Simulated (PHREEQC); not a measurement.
Part of a PHREEQC output (ion-association model, phreeqc.dat) (species under 1e-09 mol/kgw left out):

```
Initial solution 1.

-----------------------------Solution composition------------------------------

	Elements           Molality       Moles

	C(4)              4.700e-03   4.700e-03
	K                 1.080e-04   1.080e-04
	N(-3)             3.000e-02   3.000e-02
	S(6)              5.400e-05   5.400e-05

----------------------------Description of solution----------------------------

                                       pH  =   9.868      Charge balance
                                       pe  =   4.000
    Specific Conductance (µS/cm,  25°C)  = 784
                        Density (g/cm³)  =   0.99709
                               Volume (L)  =   1.00373
                        Activity of water  =   0.999
                 Ionic strength (mol/kgw)  =   7.867e-03
                       Mass of water (kg)  =   1.000e+00
                 Total alkalinity (eq/kg)  =   3.000e-02
                       Total CO2 (mol/kg)  =   4.700e-03
                       Temperature (°C)  =  25.00
                  Electrical balance (eq)  =   7.316e-17
 Percent error, 100*(Cat-|An|)/(Cat+|An|)  =   0.00
                               Iterations  =   7
                                  Total H  = 1.111120e+02
                                  Total O  = 5.552061e+01

----------------------------Distribution of species----------------------------

                                               Log       Log       Log    mole V
   Species          Molality    Activity  Molality  Activity     Gamma  cm³/mol

   OH-             8.195e-05   7.456e-05    -4.086    -4.127    -0.041     -4.05
   H2O             5.551e+01   9.994e-01     1.744    -0.000     0.000     18.07
C(4)          4.700e-03
   HCO3-           3.234e-03   2.956e-03    -2.490    -2.529    -0.039     24.75
   CO3-2           1.465e-03   1.022e-03    -2.834    -2.991    -0.156     -5.05
   CO2             9.006e-07   9.022e-07    -6.045    -6.045     0.001     34.43
K             1.080e-04
   K+              1.080e-04   9.826e-05    -3.967    -4.008    -0.041      9.06
   KSO4-           2.683e-08   2.452e-08    -7.571    -7.610    -0.039     34.16
N(-3)         3.000e-02
   NH3             2.375e-02   2.380e-02    -1.624    -1.623     0.001     24.42
   NH4+            6.243e-03   5.665e-03    -2.205    -2.247    -0.042     18.01
   NH4SO4-         2.844e-06   2.592e-06    -5.546    -5.586    -0.040     37.68
S(6)          5.400e-05
   SO4-2           5.113e-05   3.552e-05    -4.291    -4.450    -0.158     14.73
   NH4SO4-         2.844e-06   2.592e-06    -5.546    -5.586    -0.040     37.68
   KSO4-           2.683e-08   2.452e-08    -7.571    -7.610    -0.039     34.16

------------------------------Saturation indices-------------------------------

  Phase               SI** log IAP   log K(298 K,   1 atm)

  CO2(g)           -4.58     -6.04   -1.47  CO2
  H2(g)           -27.78    -30.89   -3.10  H2
  H2O(g)           -1.50     -0.00    1.50  H2O
  NH3(g)           -3.42     -1.62    1.80  NH3
  O2(g)           -27.72    -30.61   -2.89  O2

**For a gas, SI = log10(fugacity). Fugacity = pressure * phi / 1 atm.
  For ideal gases, phi = 1.
```

Question: What share of the C does its main species hold, and what mean charge does dissolved C carry?

Answer: HCO3- holds 69 % of the C; over all its species the charge per C is -1.31.

No solid was allowed to form. Rows of some solids may be left out of the saturation table. The pe isn't typed and stays at its default of 4, so the indices of metals, sulfur and redox gases mean little.
